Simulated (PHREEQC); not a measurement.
HCl is added in steps, without added water, to 1 kg of water holding 0.0015 mol BaCl2 and 0.2 mol Na2SO4, at 5 °C. CO2 is held at log p = -3.4 (atm). Precipitation was switched off in this run.

Base run: PHREEQC, Pitzer model, pitzer.dat. Each further column changes one thing. The table gives HCO3- (mol/kgw).

| HCl added (mol) | base | BaCl2 left out | Na2SO4 from 0.2 to 0.18 mol/kgw | BaCl2 from 0.0015 to 0.015 mol/kgw | solids may form |
|---|---|---|---|---|---|
| 0 | 7.16e-6 | 7.17e-6 | 6.95e-6 | 7.13e-6 | 7.14e-6 |
| 0.002925 | 1.74e-8 | 1.74e-8 | 1.64e-8 | 1.73e-8 | 1.73e-8 |
| 0.00585 | 8.63e-9 | 8.63e-9 | 8.12e-9 | 8.56e-9 | 8.58e-9 |
| 0.008775 | 5.70e-9 | 5.71e-9 | 5.37e-9 | 5.66e-9 | 5.67e-9 |
| 0.0117 | 4.24e-9 | 4.24e-9 | 3.99e-9 | 4.21e-9 | 4.22e-9 |
| 0.01463 | 3.36e-9 | 3.37e-9 | 3.16e-9 | 3.34e-9 | 3.35e-9 |
| 0.01755 | 2.78e-9 | 2.78e-9 | 2.61e-9 | 2.76e-9 | 2.76e-9 |
| 0.02145 | 2.25e-9 | 2.25e-9 | 2.11e-9 | 2.24e-9 | 2.24e-9 |
| 0.02438 | 1.96e-9 | 1.97e-9 | 1.84e-9 | 1.95e-9 | 1.95e-9 |
| 0.0273 | 1.74e-9 | 1.74e-9 | 1.63e-9 | 1.73e-9 | 1.73e-9 |
| 0.03022 | 1.56e-9 | 1.56e-9 | 1.46e-9 | 1.55e-9 | 1.55e-9 |
| 0.03315 | 1.41e-9 | 1.41e-9 | 1.32e-9 | 1.40e-9 | 1.40e-9 |
| 0.03608 | 1.28e-9 | 1.28e-9 | 1.20e-9 | 1.28e-9 | 1.28e-9 |
| 0.039 | 1.18e-9 | 1.18e-9 | 1.10e-9 | 1.17e-9 | 1.17e-9 |

In at least one series the solution becomes supersaturated in solids that the run did not let form, among them Barite. Constants without temperature data keep their 25 °C values here. Solids allowed in the column 'solids may form': Barite, Burkeite, Halite, Mirabilite, Nahcolite, Natron, Thenardite, Trona.
